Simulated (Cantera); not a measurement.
Standard-state values (1 bar) from the NASA 1993 polynomials, evaluated with Cantera. Values are per mole of reaction as written; species without (g) are pure solids or liquids, kept so even where they would boil at 1 bar.

Ni3S2 + 2 H2S(g) ⇌ 2 H2(g) + Ni3S4

| T (K) | ΔH° (kJ) | ΔS° (J/K) | ΔG° (kJ) | log10 K |
|---|---|---|---|---|
| 300 | -43.7 | -97.3 | -14.5 | 2.53 |
| 423 | -39.0 | -84.2 | -3.4 | 0.42 |
| 448 | -38.0 | -81.8 | -1.3 | 0.15 |
| 473 | -36.9 | -79.5 | 0.7 | -0.08 |
| 498 | -35.8 | -77.3 | 2.7 | -0.28 |
| 523 | ? | ? | ? | ? |
| 548 | ? | ? | ? | ? |
| 573 | ? | ? | ? | ? |
| 598 | -31.2 | -68.8 | 10.0 | -0.87 |

Task: Some entries are withheld; supply them.

Result: 
- 523, ΔH° (kJ): -34.7
- 523, ΔS° (J/K): -75.1
- 523, ΔG° (kJ): 4.6
- 523, log10 K: -0.46
- 548, ΔH° (kJ): -33.6
- 548, ΔS° (J/K): -73.0
- 548, ΔG° (kJ): 6.4
- 548, log10 K: -0.61
- 573, ΔH° (kJ): -32.4
- 573, ΔS° (J/K): -70.9
- 573, ΔG° (kJ): 8.2
- 573, log10 K: -0.75
